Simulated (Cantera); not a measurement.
Cantera with NASA thermochemical tables; ideal gases at 1 bar, condensed phases pure. Values are per mole of reaction as written; species without (g) are pure solids or liquids, kept so even where they would boil at 1 bar.

5 N2(g) + 4 Ti3O5 ⇌ 12 Ti + 10 NO2(g)

```json
[
 {"T (K)": "725", "ΔH° (kJ)": "10075.5", "ΔS° (J/K)": "1069.6", "ΔG° (kJ)": "9300.0", "log10 K": "-670.03"},
 {"T (K)": "750", "ΔH° (kJ)": "10073.2", "ΔS° (J/K)": "1066.6", "ΔG° (kJ)": "9273.3", "log10 K": "-645.84"},
 {"T (K)": "775", "ΔH° (kJ)": "?", "ΔS° (J/K)": "?", "ΔG° (kJ)": "?", "log10 K": "?"},
 {"T (K)": "800", "ΔH° (kJ)": "10068.8", "ΔS° (J/K)": "1060.9", "ΔG° (kJ)": "9220.1", "log10 K": "-602.00"},
 {"T (K)": "825", "ΔH° (kJ)": "10066.7", "ΔS° (J/K)": "1058.2", "ΔG° (kJ)": "9193.6", "log10 K": "-582.08"},
 {"T (K)": "850", "ΔH° (kJ)": "10064.5", "ΔS° (J/K)": "1055.7", "ΔG° (kJ)": "9167.2", "log10 K": "-563.34"},
 {"T (K)": "875", "ΔH° (kJ)": "?", "ΔS° (J/K)": "?", "ΔG° (kJ)": "?", "log10 K": "?"},
 {"T (K)": "900", "ΔH° (kJ)": "?", "ΔS° (J/K)": "?", "ΔG° (kJ)": "?", "log10 K": "?"},
 {"T (K)": "925", "ΔH° (kJ)": "10058.3", "ΔS° (J/K)": "1048.7", "ΔG° (kJ)": "9088.3", "log10 K": "-513.20"},
 {"T (K)": "950", "ΔH° (kJ)": "10056.3", "ΔS° (J/K)": "1046.5", "ΔG° (kJ)": "9062.1", "log10 K": "-498.26"}
]
```

Question: Some entries are withheld; supply them.

Answer: 
- 775, ΔH° (kJ): 10071.0
- 775, ΔS° (J/K): 1063.7
- 775, ΔG° (kJ): 9246.7
- 775, log10 K: -623.21
- 875, ΔH° (kJ): 10062.4
- 875, ΔS° (J/K): 1053.3
- 875, ΔG° (kJ): 9140.8
- 875, log10 K: -545.67
- 900, ΔH° (kJ): 10060.3
- 900, ΔS° (J/K): 1050.9
- 900, ΔG° (kJ): 9114.5
- 900, log10 K: -528.98
